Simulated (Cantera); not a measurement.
# Ignition delay

Mixture: 7.75 % C2H4, 19.4 % O2, 72.9 % N2, at 1100000 Pa, adiabatic and at constant pressure. Ignition delay is the time to a rise of 400 K.

Computed with Cantera and GRI-Mech 3.0 (53 species, 325 reactions). GRI-Mech 3.0 was tuned for natural gas; its chemistry of ethylene as a main component is partial and can be far from experiment.

```json
[
 {"T0 (K)": "1273", "delay (ms)": "0.174"},
 {"T0 (K)": "1323", "delay (ms)": "0.0617"},
 {"T0 (K)": "1373", "delay (ms)": "0.0242"},
 {"T0 (K)": "1423", "delay (ms)": "0.0113"},
 {"T0 (K)": "1473", "delay (ms)": "0.00648"},
 {"T0 (K)": "1523", "delay (ms)": "0.00432"}
]
```

```json
{
  "apparent activation energy between 1423 and 1523 K": "170 kJ/mol"
}
```
